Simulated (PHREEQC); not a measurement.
## Brine (model solution)

Consider water at 36 °C with 0.2 mol/kgw Na2SO4 and 1.3 mol/kgw NaCl. Closed to the air; pH follows from the charge balance.

Model: Pitzer model, pitzer.dat, run in PHREEQC.

Give the saturation index SI = log(IAP/K) of Halite (NaCl), Mirabilite (Na2SO4:10H2O), Thenardite (Na2SO4), before anything precipitates. Which could form?

Halite -1.66; Mirabilite -1.37; Thenardite -1.59. All of them are undersaturated.

At this temperature some constants are extrapolated from 25 °C, and those without enthalpy data are left unchanged.

A positive SI says that a solid can form, not how fast.
